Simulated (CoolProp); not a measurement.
A single-stage vapour-compression cycle with the fluid: evaporating at 301.15 K (dew point), condensing at 355.15 K (bubble point), superheat 8 K, subcooling 5 K, compressor efficiency 0.7, no pressure losses. The same conditions are run with several fluids, on thermodynamics alone (safety and materials aside).

Model: reference Helmholtz-energy equation of state of each fluid (R11: Jacobsen 1992; dimethyl ether: Wu 2011; R1234ze(E): Thol 2016; sulfur dioxide: Gao 2016; propane: Lemmon 2009; R236FA: Pan 2012), in CoolProp.

```tsv
fluid	cooling COP	pressure ratio	discharge temperature (K)	refrigerating effect (kJ/kg)	volumetric capacity (kJ/m³)
R11	3.34	4.66	384.7	140	913
dimethyl ether	3.01	3.61	384.8	281	3640
R1234ze(E)	2.68	3.84	368.7	98.7	2720
sulfur dioxide	3.18	4.35	452.6	288	3330
propane	2.50	3.17	375.2	195	4130
R236FA	2.76	4.35	360.4	86.3	1680
```
